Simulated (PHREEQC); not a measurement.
Predominance of Ag at 40 °C: total Ag 0.0001 mol/kgw, in an inert sodium salt; pH is set by adding NaOH or an inert acid, and the ionic strength runs from 0.0014 to 0.45 mol/kgw over the map. No CO2 enters from the air. The second axis is pe, inside the stability field of water, with full redox equilibrium. Solids allowed: Ag2O, AgMetal. Others were left out.  Each point names the form that holds most of the Ag.

The numbers come from PHREEQC with the ion-association model, wateq4f.dat.

### Question
Which form predominates at each of these points? (1) pH 1, pe 5 (Eh 0.31 V); (2) pH 6, pe 11 (Eh 0.68 V); (3) pH 3, pe 12.5 (Eh 0.78 V); (4) pH 12, pe -4 (Eh -0.25 V).

### Answer
(1) AgMetal (solid); (2) Ag+; (3) Ag+; (4) AgMetal (solid).

Phases and species missing from the database can't appear, and slow reactions may keep a real system off this map. Constants without temperature data keep their 25 °C values here.
